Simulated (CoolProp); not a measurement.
A simple Rankine cycle with 1-butene: condensing at 299.15 K, boiler at 2.46 MPa, turbine inlet 430.6 K, turbine efficiency 0.8, pump efficiency 0.8, no recuperator. Each further row changes one setting.

Model: reference Helmholtz-energy equation of state, Lemmon 2005, in CoolProp. It is a short technical equation, of lower accuracy than the large ones.

| case | thermal efficiency (%) | net work (kJ/kg) | heat in (kJ/kg) | turbine exit temperature (K) | volume ratio over the turbine |
|---|---|---|---|---|---|
| as stated | 14.5 | [?] | 552 | 364.0 | 8.45 |
| turbine inlet 450.6 K | 14.5 | 86.8 | 601 | 386.2 | [?] |
| condensing temperature 291.15 K | [?] | [?] | 571 | 357.6 | 10.7 |
| boiler pressure 1.72 MPa | 12.5 | 71.5 | [?] | 379.0 | 5.61 |
| turbine efficiency 0.7 | [?] | [?] | 552 | 369.7 | 8.60 |

### Question
What belongs in the gaps?

### Answer

- as stated, net work (kJ/kg): 80.0
- turbine inlet 450.6 K, volume ratio over the turbine: 8.20
- condensing temperature 291.15 K, thermal efficiency (%): 15.7
- condensing temperature 291.15 K, net work (kJ/kg): 89.8
- boiler pressure 1.72 MPa, heat in (kJ/kg): 572
- turbine efficiency 0.7, thermal efficiency (%): 12.6
- turbine efficiency 0.7, net work (kJ/kg): 69.5
